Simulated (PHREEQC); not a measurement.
A solution holds 0.003 mol/kgw SrCl2, 0.00056 mol/kgw Na2SO4 and 0.0016 mol/kgw H4SiO4, at 20 °C. Closed to the air; pH follows from the charge balance.

Computed with PHREEQC (ion-association model, phreeqc.dat).

Precipitation was switched off in this run.

Problem. Order these S species by the share of S that they hold, largest first: SO4-2, NaSO4-, SrSO4.

Solution. SO4-2 (81 %), SrSO4 (19 %), NaSO4- (0.29 %)

The pH is 6.35 and the ionic strength 0.0103 mol/kgw. Saturation is exceeded, for instance for Celestite, Quartz (slow to form); the values hold only as long as no solid forms.
